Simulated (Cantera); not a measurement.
A closed system holds: 1 mol Fe, 0.018 mol CO₂, 45 mol N₂, held at 1775 K and 630 Pa.

Equilibrium computed with Cantera from the NASA thermochemical tables; the gas is ideal and each condensed phase is pure. Candidate condensed phases: C, Fe, Fe(CO)₅, FeO, Fe₂O₃, Fe₃O₄; 27 gas species. Mutual solubility and eutectic melting of coexisting phases are not modelled. The tables' stoichiometric FeO is somewhat more stable than real wüstite, so its field is too wide. FeO: taken at fixed stoichiometry. The numbers say what is thermodynamically allowed, not how fast it happens.

Base state: N₂ 0.996, Fe 0.00323, CO 0.000355, CO₂ 4.37e-5, FeO 1.61e-5 (mole fractions); condensed: Fe(δ) + FeO(l).

What changes in the equilibrium state with this change: 0.54 mol CH₄ added?


```tsv
species	before	after
N₂	0.996	0.972
H₂	0	0.0226
Fe	0.00323	0.00323
HCN	0	0.000805
H	0	0.000549
CO₂	4.37e-5	<1e-9
HNC	0	2.89e-5
FeO	1.61e-5	<1e-9
Fe(δ), mol	0.838	0.850
FeO(l), mol	0.0152	0
C(graphite), mol	0	0.483
```
Iron dissolves carbon and melts from about 1420 K in contact with it, which pure phases cannot show. Condensed phases not in the tables: cementite and carbon dissolved in iron. Further candidate phases: C₆H₆, C₇H₈, C₈H₁₈, Fe(OH)₂, Fe(OH)₃, H₂O.
